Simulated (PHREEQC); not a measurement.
Part of a PHREEQC output (ion-association model, phreeqc.dat) (species under 1e-09 mol/kgw left out):

```
Initial solution 1.

-----------------------------Solution composition------------------------------

	Elements           Molality       Moles

	N(5)              1.740e-02   1.740e-02
	Na                1.300e-02   1.300e-02
	Pb                2.200e-03   2.200e-03

----------------------------Description of solution----------------------------

                                       pH  =   5.312      Charge balance
                                       pe  =   4.000
    Specific Conductance (µS/cm,  25°C)  = 1931
                        Density (g/cm³)  =   0.99841
                               Volume (L)  =   1.00343
                        Activity of water  =   0.999
                 Ionic strength (mol/kgw)  =   1.904e-02
                       Mass of water (kg)  =   1.000e+00
                 Total alkalinity (eq/kg)  =   7.350e-17
                       Temperature (°C)  =  25.00
                  Electrical balance (eq)  =   1.775e-15
 Percent error, 100*(Cat-|An|)/(Cat+|An|)  =   0.00
                               Iterations  =   7
                                  Total H  = 1.110124e+02
                                  Total O  = 5.555842e+01

----------------------------Distribution of species----------------------------

                                               Log       Log       Log    mole V
   Species          Molality    Activity  Molality  Activity     Gamma  cm³/mol

   H+              5.471e-06   4.876e-06    -5.262    -5.312    -0.050      0.00
   OH-             2.386e-09   2.075e-09    -8.622    -8.683    -0.061     -3.99
   H2O             5.551e+01   9.995e-01     1.744    -0.000     0.000     18.07
N(5)          1.740e-02
   NO3-            1.712e-02   1.484e-02    -1.766    -1.828    -0.062     29.59
   PbNO3+          2.798e-04   2.443e-04    -3.553    -3.612    -0.059     (0)
Na            1.300e-02
   Na+             1.300e-02   1.138e-02    -1.886    -1.944    -0.058     -1.33
Pb            2.200e-03
   Pb+2            1.914e-03   1.113e-03    -2.718    -2.954    -0.236    -15.23
   PbNO3+          2.798e-04   2.443e-04    -3.553    -3.612    -0.059     (0)
   PbOH+           5.092e-06   4.446e-06    -5.293    -5.352    -0.059     (0)
   Pb2OH+3         3.755e-07   1.107e-07    -6.425    -6.956    -0.530     (0)

------------------------------Saturation indices-------------------------------

  Phase               SI** log IAP   log K(298 K,   1 atm)

  H2(g)           -18.67    -21.77   -3.10  H2
  H2O(g)           -1.50     -0.00    1.50  H2O
  O2(g)           -45.94    -48.83   -2.89  O2
  Pb(OH)2          -0.48      7.67    8.15  Pb(OH)2

**For a gas, SI = log10(fugacity). Fugacity = pressure * phi / 1 atm.
  For ideal gases, phi = 1.
```

### Question
What share of the N does its main species hold, and what mean charge does dissolved N carry?

### Answer
NO3- holds 98 % of the N; over all its species the charge per N is -0.97.

This is a speciation only: nothing precipitates in the calculation. Rows of some solids may be left out of the saturation table. The pe isn't typed and stays at its default of 4, so the indices of metals, sulfur and redox gases mean little.
